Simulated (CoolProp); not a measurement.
A single-stage vapour-compression cycle with the fluid: evaporating at 273.15 K (dew point), condensing at 313.15 K (bubble point), superheat 0 K, subcooling 0 K, compressor efficiency 0.75, no pressure losses. The same conditions are run with several fluids, on thermodynamics alone (safety and materials aside).

Values from CoolProp's reference Helmholtz-energy equation of state of each fluid (R1234ze(E): Thol 2016; R11: Jacobsen 1992; chlorine: Thol 2021; R1224YDZ: Akasaka 2023; R236EA: Rui 2013; R134a: Tillner-Roth 1994).

Problem. Rank R1234ze(E), R11, chlorine, R1224YDZ, R236EA, R134a by cooling COP, highest first.

Solution. R11 (4.55), chlorine (4.37), R1224YDZ (4.30), R236EA (4.15), R134a (4.12), R1234ze(E) (4.09)

```
fluid       pressure ratio  discharge temperature (K)  refrigerating effect (kJ/kg)  volumetric capacity (kJ/m³)
----------  --------------  -------------------------  ----------------------------  ---------------------------
R1234ze(E)            3.54                      318.8                           129                         1510
R11                   4.34                      334.6                           155                          384
chlorine              3.10                      385.5                           226                         2780
R1224YDZ              4.43                      318.2                           131                          487
R236EA                4.31                      313.2                           118                          643
R134a                 3.47                      325.5                           142                         2050
```

The compression ends wet for: R236EA.
